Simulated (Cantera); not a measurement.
An isothermal, constant-pressure homogeneous reactor starts with C₂H₄ : O₂ : N₂ = 0.002 : 0.019 : 1 (molar parts), equivalence ratio 0.32, at 1450 K and 200000 Pa. Integrator tolerance rtol = 1e-08.

Cantera simulation using GRI-Mech 3.0 (53 species, 325 reactions); the numbers are that mechanism's predictions, not measurements. GRI-Mech 3.0 was tuned for natural gas; its chemistry of ethylene as a main component is partial and can be far from experiment.

| quantity | before | after |
|---|---|---|
| x(C₂H₄) at 2.00 s | <1e-12 (gas-phase equilibrium <1e-12) | <1e-12 (gas-phase equilibrium <1e-12) |
| x(O₂) at 2.00 s | 0.0127 (gas-phase equilibrium 0.0126) | 4.58e-10 (gas-phase equilibrium 6.09e-11) |
| x(N₂O) at 2.00 s | 2.57e-8 (gas-phase equilibrium 2.56e-8) | 1.23e-9 (gas-phase equilibrium 1.80e-12) |
| x(NO) at 2.00 s | 1.53e-6 (gas-phase equilibrium 0.000261) | 7.96e-6 (gas-phase equilibrium 1.82e-8) |
| x(CH₂) at 2.00 s | <1e-12 (gas-phase equilibrium <1e-12) | <1e-12 (gas-phase equilibrium <1e-12) |

**Question.** Which change was made?
A) O2 0.019 to 0.0055 parts
B) O2 0.019 to 0.0025 parts
C) temperature 1450 to 1273 K
D) temperature 1450 to 1425 K

**Answer.** A, O2 0.019 to 0.0055 parts
